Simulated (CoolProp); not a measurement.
A single-stage vapour-compression cycle with the fluid: evaporating at 304.15 K (dew point), condensing at 324.15 K (bubble point), superheat 10 K, subcooling 0 K, compressor efficiency 0.75, no pressure losses. The same conditions are run with several fluids, on thermodynamics alone (safety and materials aside).

Values from CoolProp's reference Helmholtz-energy equation of state of each fluid (n-perfluorobutane: Gao 2022; benzene: Thol 2012; hydrogen sulfide: Lemmon 2006; isobutane: Bücker 2006; CF3OCH3 (HFE-143m): Akasaka 2012; R410A: Lemmon 2003). Blends and air are pseudo-pure fits.

```
fluid               cooling COP  pressure ratio  discharge temperature (K)  refrigerating effect (kJ/kg)  volumetric capacity (kJ/m³)
------------------  -----------  --------------  -------------------------  ----------------------------  ---------------------------
n-perfluorobutane          9.71               …                      325.6                          71.3                            …
benzene                    10.8               …                      346.6                           405                          203
hydrogen sulfide              …            1.56                      359.5                           370                        13600
isobutane                  10.3            1.69                      334.3                           290                            …
CF3OCH3 (HFE-143m)            …            1.69                      336.9                           153                            …
R410A                      8.62            1.63                          …                           153                        10900
```

Question: What belongs in the gaps?

Answer: 
- n-perfluorobutane, pressure ratio: 1.77
- n-perfluorobutane, volumetric capacity (kJ/m³): 2330
- benzene, pressure ratio: 2.26
- hydrogen sulfide, cooling COP: 9.43
- isobutane, volumetric capacity (kJ/m³): 2980
- CF3OCH3 (HFE-143m), cooling COP: 9.92
- CF3OCH3 (HFE-143m), volumetric capacity (kJ/m³): 4700
- R410A, discharge temperature (K): 345.4
